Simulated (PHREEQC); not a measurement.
Part of a PHREEQC output (ion-association model, wateq4f.dat) (species under 1e-09 mol/kgw left out):

```
Initial solution 1.

-----------------------------Solution composition------------------------------

	Elements           Molality       Moles

	As(3)             2.500e-03   2.500e-03
	Cl                9.700e-04   9.700e-04
	N(-3)             6.500e-03   6.500e-03
	Na                3.470e-03   3.470e-03

----------------------------Description of solution----------------------------

                                       pH  =   9.676      Charge balance
                                       pe  =   4.000
                        Activity of water  =   1.000
                 Ionic strength (mol/kgw)  =   3.744e-03
                       Mass of water (kg)  =   1.000e+00
                 Total alkalinity (eq/kg)  =   9.000e-03
                       Temperature (°C)  =  60.00
                  Electrical balance (eq)  =   4.152e-16
 Percent error, 100*(Cat-|An|)/(Cat+|An|)  =   0.00
                               Iterations  =   8
                                  Total H  = 1.110379e+02
                                  Total O  = 5.551419e+01

----------------------------Distribution of species----------------------------

                                               Log       Log       Log    mole V
   Species          Molality    Activity  Molality  Activity     Gamma  cm³/mol

   OH-             4.724e-04   4.397e-04    -3.326    -3.357    -0.031     (0)
   H2O             5.551e+01   9.998e-01     1.744    -0.000     0.000     18.32
As(3)         2.500e-03
   H2AsO3-         2.301e-03   2.143e-03    -2.638    -2.669    -0.031     (0)
   H3AsO3          1.987e-04   1.989e-04    -3.702    -3.701     0.000     (0)
   HAsO3-2         1.039e-07   7.820e-08    -6.983    -7.107    -0.123     (0)
Cl            9.700e-04
   Cl-             9.700e-04   9.029e-04    -3.013    -3.044    -0.031     (0)
N(-3)         6.500e-03
   NH3             6.226e-03   6.226e-03    -2.206    -2.206     0.000     (0)
   NH4+            2.738e-04   2.550e-04    -3.563    -3.593    -0.031     (0)
Na            3.470e-03
   Na+             3.470e-03   3.234e-03    -2.460    -2.490    -0.031     (0)

------------------------------Saturation indices-------------------------------

  Phase               SI** log IAP   log K(333 K,   1 atm)

  Arsenolite       -6.58     -7.40   -0.83  As2O3
  As_native       -34.31    -44.73  -10.41  As
  Claudetite       -6.59     -7.40   -0.82  As2O3
  H2(g)           -27.35    -30.64   -3.29  H2
  H2O(g)           -0.70     -0.00    0.70  H2O
  Halite           -7.19     -5.53    1.65  NaCl
  NH3(g)           -3.35     -2.21    1.14  NH3
  O2(g)           -17.93    -21.00   -3.06  O2

**For a gas, SI = log10(fugacity). Fugacity = pressure * phi / 1 atm.
  For ideal gases, phi = 1.
```

Question: What share of the As does its main species hold, and what mean charge does dissolved As carry?

Answer: H2AsO3- holds 92 % of the As; over all its species the charge per As is -0.92.

Precipitation was switched off in this run. Species that the database lacks are ignored. Away from 25 °C the constants follow the database's enthalpies or fits; those with neither stay at their 25 °C values. Rows of some solids may be left out of the saturation table. The pe isn't typed and stays at its default of 4, so the indices of metals, sulfur and redox gases mean little. Solids whose constants lack an enthalpy keep their 25 °C log K in the table.
